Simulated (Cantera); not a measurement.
Feed: 1 mol CH2F2, 0.22 mol H2, at 1200 K and 1.00 Pa.

Method: chemical equilibrium by Gibbs-energy minimisation in Cantera with the NASA 1993 tables (ideal gas, pure condensed phases). Candidate condensed phases: C, C6H6, C7H8, C8H18; 95 gas species. Kinetics and transport are ignored.

Base state: HF 0.901, H2 0.0991, H 1.96e-5 (mole fractions); condensed: C(graphite).

What changes in the equilibrium state with this change: CH2F2 replaced by CHF3?


```tsv
species	before	after
HF	0.901	0.787
CF4	<1e-9	0.213
CF2	<1e-9	2.26e-5
H2	0.0991	<1e-9
H	1.96e-5	<1e-9
F	<1e-9	1.33e-5
C(graphite), mol	1.00	0.610
```
Gases not in the tables: C2F6 and larger saturated fluorocarbons.
